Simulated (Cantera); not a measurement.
Input: 1 mol Si, a varied amount of H2O, 200 mol H2, at 0.0100 bar.

These are equilibrium values from Cantera (NASA tables, ideal gas, pure condensed phases), not measurements of a reactor. Candidate condensed phases: H2O, Si, SiO2; 18 gas species. Mutual solubility and eutectic melting of coexisting phases are not modelled. The tables hold silica as quartz up to 1696 K and as liquid above; real silica turns to tridymite and cristobalite and melts near 1996 K. Rates play no part.

Stable condensed phases, one row left out:

```
T in °C \ n(H2O) in mol
         0.59 0.81  1.1  1.5    2  2.8  3.8
   1827     A    A    A    A    A    A    A
   1752     A    A    A    A    A    A    A
   1677     A    A    A    A    A    A    A
   1602     B    A    A    A    A    A    A
   1527     B    B    A    A    A    A    A
   1452     B    B    A    A    A    A    C
   1377     B    B    A    C    C    C    C
   1227     B    B    C    C    C    C    C
   1152     B    B    C    C    C    C    C
   1077     D    D    D    D    C    C    C
   1002     D    D    D    D    C    C    C
```

A: gas only; B: Si; C: SiO2; D: Si + SiO2.

Task: Give the row for 1302 °C.

Result: 0.59: Si; 0.81: Si; 1.1: SiO2; 1.5: SiO2; 2: SiO2; 2.8: SiO2; 3.8: SiO2.
